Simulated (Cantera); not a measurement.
Cantera run, input and output.

```python
import numpy as np
import cantera as ct

gas = ct.Solution("gri30.yaml")
gas.TPX = 1798, 1000000, {'CH4': 0.51, 'O2': 0.87, 'N2': 3.27}
reactor = ct.IdealGasConstPressureReactor(gas, energy="on", clone=False)
net = ct.ReactorNet([reactor])
net.rtol, net.atol = 1e-08, 1e-16
show = ['CH4', 'O2', 'H2O2', 'CH2CO', 'C2H6']
times = np.geomspace(6e-06, 0.3, 16)

steps = ct.SolutionArray(gas, extra=["t"])
rows = []
print(f"{'t/s':>10s}{'T/K':>9s}{'P/Pa':>11s}" + "".join(f"{s:>11s}" for s in show))
for t in times:
    while net.time < t:
        t_next = net.step()
        steps.append(gas.state, t=t_next)
    rows.append([np.interp(t, steps.t, y) for y in (steps.T, steps.P, *steps(*show).X.T)])
    print(f"{t:10.3e}{rows[-1][0]:9.1f}{rows[-1][1]:11.4g}" + "".join(f"{x:11.3e}" for x in rows[-1][2:]))
rate = np.gradient(steps.T, steps.t)
print("integrator steps:", len(steps.t))
if steps.T.max() > steps.T[0] + 200:
    print(f"time of steepest temperature rise: {steps.t[rate.argmax()]:.4e} s")
gas.TPX = 1798, 1000000, {'CH4': 0.51, 'O2': 0.87, 'N2': 3.27}
gas.equilibrate("HP")
print(f"equilibrium (HP): T = {gas.T:.1f} K  " + "  ".join(f"{s} {gas[s].X[0]:.3e}" for s in show))
```

It prints:

```
       t/s      T/K       P/Pa        CH4         O2       H2O2      CH2CO       C2H6
 6.000e-06   1800.4      1e+06  1.072e-01  1.859e-01  2.052e-06  5.321e-07  2.358e-04
 1.234e-05   1847.5      1e+06  9.408e-02  1.769e-01  1.183e-05  5.820e-05  1.484e-03
 2.539e-05   3054.7      1e+06  4.166e-13  9.749e-03  9.340e-07  8.495e-15  3.715e-25
 5.223e-05   3061.2      1e+06  4.858e-13  8.667e-03  8.989e-07  9.181e-15  4.632e-25
 1.075e-04   3053.4      1e+06  5.277e-13  7.907e-03  8.480e-07  9.641e-15  5.346e-25
 2.210e-04   3049.5      1e+06  5.495e-13  7.553e-03  8.235e-07  9.869e-15  5.734e-25
 4.547e-04   3049.1      1e+06  5.519e-13  7.514e-03  8.209e-07  9.894e-15  5.778e-25
 9.354e-04   3049.1      1e+06  5.520e-13  7.514e-03  8.208e-07  9.894e-15  5.778e-25
 1.924e-03   3049.1      1e+06  5.520e-13  7.514e-03  8.208e-07  9.894e-15  5.778e-25
 3.959e-03   3049.1      1e+06  5.520e-13  7.514e-03  8.208e-07  9.894e-15  5.778e-25
 8.143e-03   3049.1      1e+06  5.520e-13  7.514e-03  8.208e-07  9.894e-15  5.778e-25
 1.675e-02   3049.1      1e+06  5.520e-13  7.514e-03  8.208e-07  9.894e-15  5.778e-25
 3.446e-02   3049.1      1e+06  5.520e-13  7.514e-03  8.208e-07  9.894e-15  5.778e-25
 7.089e-02   3049.1      1e+06  5.520e-13  7.514e-03  8.208e-07  9.894e-15  5.778e-25
 1.458e-01   3049.1      1e+06  5.520e-13  7.514e-03  8.208e-07  9.894e-15  5.778e-25
 3.000e-01   3049.1      1e+06  5.520e-13  7.514e-03  8.208e-07  9.894e-15  5.778e-25
integrator steps: 1675
time of steepest temperature rise: 1.7276e-05 s
equilibrium (HP): T = 3049.1 K  CH4 6.773e-13  O2 7.514e-03  H2O2 8.208e-07  CH2CO 1.059e-14  C2H6 8.366e-25
```

Detailed kinetics in Cantera: GRI-Mech 3.0 (53 species, 325 reactions). Above 3000 K some thermodynamic fits are extrapolated.
